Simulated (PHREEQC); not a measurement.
PHREEQC input (ion-association model, wateq4f.dat):

```
SOLUTION 1
  temp 25
  units mmol/kgw
  pH 7 charge
  F 49
  K 0.13
END
```

Output (species under 1e-08 mol/kgw left out):

```
Initial solution 1.

-----------------------------Solution composition------------------------------

	Elements           Molality       Moles

	F                 4.900e-02   4.900e-02
	K                 1.300e-04   1.300e-04

----------------------------Description of solution----------------------------

                                       pH  =   2.285      Charge balance
                                       pe  =   4.000
                        Activity of water  =   0.999
                 Ionic strength (mol/kgw)  =   5.705e-03
                       Mass of water (kg)  =   1.000e+00
                 Total alkalinity (eq/kg)  =  -4.887e-02
                       Temperature (°C)  =  25.00
                  Electrical balance (eq)  =  -8.325e-13
 Percent error, 100*(Cat-|An|)/(Cat+|An|)  =  -0.00
                               Iterations  =   8
                                  Total H  = 1.110613e+02
                                  Total O  = 5.550622e+01

----------------------------Distribution of species----------------------------

                                               Log       Log       Log    mole V
   Species          Molality    Activity  Molality  Activity     Gamma  cm³/mol

   H+              5.575e-03   5.185e-03    -2.254    -2.285    -0.031      0.00
   H2O             5.551e+01   9.991e-01     1.744    -0.000     0.000     18.07
F             4.900e-02
   HF              3.588e-02   3.593e-02    -1.445    -1.445     0.001     (0)
   F-              5.014e-03   4.621e-03    -2.300    -2.335    -0.035     (0)
   H2F2            3.360e-03   3.364e-03    -2.474    -2.473     0.001     (0)
   HF2-            6.912e-04   6.370e-04    -3.160    -3.196    -0.035     (0)
K             1.300e-04
   K+              1.300e-04   1.198e-04    -3.886    -3.921    -0.035     (0)

------------------------------Saturation indices-------------------------------

  Phase               SI** log IAP   log K(298 K,   1 atm)

  H2(g)           -12.57    -15.72   -3.15  H2
  H2O(g)           -1.51     -0.00    1.51  H2O
  O2(g)           -58.05    -60.94   -2.89  O2

**For a gas, SI = log10(fugacity). Fugacity = pressure * phi / 1 atm.
  For ideal gases, phi = 1.
```

This is a speciation only: nothing precipitates in the calculation. wateq4f.dat counts part of the HF as a dimer, H2F2, which phreeqc.dat doesn't know; its constant is uncertain. Rows of some solids may be left out of the saturation table. The pe isn't typed and stays at its default of 4, so the indices of metals, sulfur and redox gases mean little.
